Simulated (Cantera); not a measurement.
A perfectly stirred reactor is fed with 0.789 % C2H4, 0.631 % O2, 98.6 % N2, at 10.0 bar; it is held at 1325 K, and followed from long to short residence time.

Cantera simulation using GRI-Mech 3.0 (53 species, 325 reactions); the numbers are that mechanism's predictions, not measurements. GRI-Mech 3.0 was tuned for natural gas; its chemistry of ethylene as a main component is partial and can be far from experiment.

One state of this run: x C2H4 = 0.00213; x O2 = 0.000958; x CO2 = 0.000533; x NO = 4.79e-9; x H2O2 = 1.72e-8; x NO2 = 5.41e-11; x CH2O = 3.15e-5. x: mole fraction; the columns are a selection and need not sum to one.

Q: Which value of τ (s) does it belong to?
A) 0.0089
B) 0.072
C) 0.0011
D) 0.59

A: A, 0.0089
